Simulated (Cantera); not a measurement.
What does this Cantera script print?

```python
import numpy as np
import cantera as ct

gas_names = """
    C CCL CCL2 CCL3 CCL4 CH CHCL CHCL3 CH2 CH2CL2 CH3 CH3CL CH4 C2 C2CL2 C2CL4 C2CL6 C2H C2HCL
    C2H2,acetylene C2H2,vinylidene C2H3,vinyl C2H4 C2H5 C2H6 C3 C3H3,propargyl C3H4,allene C3H4,propyne
    C3H4,cyclo- C3H5,allyl C3H6,propylene C3H6,cyclo- C3H7,n-propyl C3H7,i-propyl C3H8 C4 C4H2
    C4H4,1,3-cyclo- C4H6,butadiene C4H6,2-butyne C4H6,cyclo- C4H8,1-butene C4H8,cis2-buten
    C4H8,tr2-butene C4H8,isobutene C4H8,cyclo- C4H9,n-butyl C4H9,i-butyl C4H9,s-butyl C4H9,t-butyl
    C4H10,isobutane C4H10,n-butane C5 C5H6,1,3cyclo- C5H8,cyclo- C5H10,1-pentene C5H10,cyclo-
    C5H11,pentyl C5H11,t-pentyl C5H12,n-pentane C5H12,i-pentane CH3C(CH3)2CH3 C6H2 C6H5,phenyl C6H6
    C6H10,cyclo- C6H12,1-hexene C6H12,cyclo- C6H13,n-hexyl C7H7,benzyl C7H8 C7H14,1-heptene
    C7H15,n-heptyl C7H16,n-heptane C8H8,styrene C8H10,ethylbenz C8H16,1-octene C8H17,n-octyl
    C8H18,isooctane C8H18,n-octane C9H19,n-nonyl C10H8,naphthale C10H21,n-decyl C12H9,o-bipheny
    C12H10,bipheny CL CL2 H HCL H2 Si SiC SiC2 SiC4H12 SiCL SiCL2 SiCL3 SiCL4 SiH SiHCL3 SiH2 SiH2CL2
    SiH3 SiH3CL SiH4 Si2 Si2C Si3
""".split()
cond_names = """
    C(gr) C6H6(L) C7H8(L) C8H18(L),n-octa Si(cr) Si(L) SiC(b)
""".split()


def load(file, names, dense=False):
    # The tables refer to 1 bar. Condensed volumes are neglected.
    table = {s.name: s for s in ct.Species.list_from_file(file)}
    out = []
    for n in names:
        d = dict(table[n].input_data)
        d["thermo"] = dict(d["thermo"], **{"reference-pressure": 1e5})
        if dense:
            d["equation-of-state"] = {"model": "constant-volume", "density": "1e6 g/cm^3"}
        out.append(ct.Species.from_dict(d))
    return out


gas = ct.Solution(thermo="ideal-gas", species=load("nasa_gas.yaml", gas_names))
cond = {s.name: ct.Solution(thermo="fixed-stoichiometry", species=[s], name=s.name)
        for s in load("nasa_condensed.yaml", cond_names, dense=True)}
atoms = {
    'CH3SiCl3': {'C': 1, 'H': 3, 'Si': 1, 'CL': 3},
    'H2': {'H': 2},
}
top_T = {'C(gr)': 4500, 'SiC(b)': 3050}  # K; cautious upper limits of use, not melting points


def equilibrate(T, P, feed):
    n = {}
    for name, mol in feed.items():
        for a, k in atoms[name].items():
            n[a] = n.get(a, 0.0) + k * mol
    gas.TPX = T, P, n
    mass = sum(n.values()) * gas.mean_molecular_weight
    gas.equilibrate("TP")
    valid = [c for c in cond.values() if c.min_temp <= T <= top_T.get(c.name, c.max_temp)]
    mix = ct.Mixture([(gas, mass / gas.mean_molecular_weight)] + [(c, 0.0) for c in valid])
    mix.T, mix.P = T, P
    mix.equilibrate("TP", solver="gibbs", rtol=1e-10, max_steps=50000)
    return mix


results = []
feed = {'CH3SiCl3': 1, 'H2': 3.1}  # mol
P = 10000  # Pa
for T in [925, 1000, 1075, 1150, 1225, 1300, 1375, 1450, 1525, 1600]:
    mix = equilibrate(T, P, feed)
    results.append((T, P, feed, dict(zip(mix.species_names, mix.species_moles))))

top = {s: max(r[3][s] / sum(r[3][g] for g in gas_names) for r in results) for s in gas_names}
cols = sorted((s for s in top if top[s] > 1e-06), key=lambda s: -top[s])[:9]
seen = [c for c in cond_names if any(r[3].get(c, 0) > 1e-12 for r in results)]
print("log10 of partial pressures in bar; condensed amounts in mol")
print(f"{'T/K':>10s}" + "".join(f"{s[:9]:>10s}" for s in cols + seen))
for T, P, feed, n in results:
    ng = sum(n[g] for g in gas_names)
    print(f"{T:10.4g}" + "".join(f"{np.log10(max(n[s] / ng * P / 1e5, 1e-99)):10.3f}" for s in cols)
          + "".join(f"{n.get(c, 0):10.4g}" for c in seen))
```

Result:

```
log10 of partial pressures in bar; condensed amounts in mol
       T/K        H2       HCL     SiCL4       CH4     SiCL2     SiCL3    SiHCL3         H        CL     C(gr)    SiC(b)
       925    -1.106    -2.075    -1.938    -2.857    -6.602    -5.069    -3.410   -10.138   -11.122    0.5672     0.358
      1000    -1.121    -1.876    -2.000    -3.262    -5.809    -4.597    -3.398    -9.204    -9.990    0.5428    0.4271
      1075    -1.143    -1.718    -2.083    -3.633    -5.144    -4.213    -3.415    -8.405    -9.023    0.4751    0.5118
      1150    -1.171    -1.594    -2.193    -3.972    -4.587    -3.909    -3.462    -7.712    -8.191    0.3883    0.6056
      1225    -1.199    -1.501    -2.336    -4.280    -4.123    -3.679    -3.541    -7.106    -7.472    0.2981    0.6989
      1300    -1.226    -1.433    -2.520    -4.557    -3.743    -3.519    -3.655    -6.569    -6.850     0.218    0.7804
      1375    -1.248    -1.389    -2.751    -4.799    -3.440    -3.426    -3.804    -6.089    -6.312    0.1587    0.8404
      1450    -1.262    -1.364    -3.023    -5.006    -3.202    -3.394    -3.986    -5.655    -5.846    0.1249    0.8745
      1525    -1.270    -1.353    -3.325    -5.181    -3.017    -3.408    -4.189    -5.261    -5.440     0.114    0.8855
      1600    -1.272    -1.351    -3.638    -5.332    -2.870    -3.450    -4.400    -4.901    -5.081    0.1195    0.8801
```

Method: chemical equilibrium by Gibbs-energy minimisation in Cantera with the NASA 1993 tables (ideal gas, pure condensed phases). The feed counts by its element totals alone. The tables' values for SiCl3 are old estimates; treat these amounts as uncertain.
